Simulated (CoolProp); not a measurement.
CF3OCH3 (HFE-143m) at 404.97 K and 0.304 MPa is throttled through a valve to 0.178 MPa with no heat exchange. Each further row changes one setting.

Values from CoolProp's reference Helmholtz-energy equation of state, Akasaka 2012.

```
case                        temperature change (K)  final density (kg/m³)
--------------------------  ----------------------  ---------------------
as stated                                      [?]                    [?]
outlet pressure 0.0534 MPa                     [?]                   1.60
outlet pressure 0.231 MPa                      [?]                    [?]
```

Task: Complete the blanks.

Result: 
- as stated, temperature change (K): -1.1
- as stated, final density (kg/m³): 5.38
- outlet pressure 0.0534 MPa, temperature change (K): -2.3
- outlet pressure 0.231 MPa, temperature change (K): -0.7
- outlet pressure 0.231 MPa, final density (kg/m³): 7.00
